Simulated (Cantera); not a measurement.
Feed: 1 mol acetone, 2 mol H2O, 1.6 mol N2, held at 1.00 bar.

Cantera equilibrium calculation (NASA polynomials, part measured and part estimated; ideal gas, pure solids and liquids). Candidate condensed phases: C, C6H6, C7H8, C8H18, H2O; 169 gas species. Ions and electrons are included (thermal ionisation). The feed counts by its element totals alone. Kinetics and transport are ignored. All values below are at 3500 K.

Base state: H 0.314, H2 0.282, CO 0.263, N2 0.140, HCN 0.000191, H2O 0.000141, N 8.30e-5, OH 7.22e-5 (mole fractions); condensed: gas only.

**Question.** What changes in the equilibrium state with this change: pressure from 1.00 bar to 0.100 bar?

**Answer.** 
```tsv
species	before	after
H	0.314	0.565
CO	0.263	0.224
N2	0.140	0.119
H2	0.282	0.0914
H2O	0.000141	8.76e-6
CO2	1.59e-5	2.59e-6
C	6.83e-6	3.03e-5
```
